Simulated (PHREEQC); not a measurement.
Synthetic water in mmol/kgw, 90 °C, pH 6.43:

| constituent | mmol/kgw |
|---|---|
| Na | 536 |
| K | 39.2 |
| Ca | 0.951 |
| Mg | 20.4 |
| Cl | 582 |
| S(6) | 15.1 |
| Alkalinity (meq/kgw) | 0.0188 |
| Sr | 4.6 |
| Ba | 0.02 |

Valence states are taken as typed.

The numbers come from PHREEQC with the Pitzer model, pitzer.dat.

```tsv
quantity	before	after
HCO3- (mol/kgw)	1.61e-5	1.90e-5
CO2 (mol/kgw)	6.87e-6	1.62e-5
MgOH+ (mol/kgw)	1.79e-6	8.98e-7
HSO4- (mol/kgw)	5.17e-7	1.03e-6
CO3-2 (mol/kgw)	1.95e-8	1.15e-8
MgCO3 (mol/kgw)	1.45e-8	8.54e-9
SI of Celestite (SrSO4)	+1.04	+1.04
SI of Barite (BaSO4)	+1.04	+1.04
```

Q: Which change was made?
A) temperature from 90 to 15 °C at the same typed pH
B) K from 39.2 to 118 mmol/kgw
C) pH from 6.43 to 6.13 at the same alkalinity

A: C, pH from 6.43 to 6.13 at the same alkalinity

Precipitation was switched off in this run. Some of these states are supersaturated (in Barite, Celestite, for instance). Constants without temperature data keep their 25 °C values here.
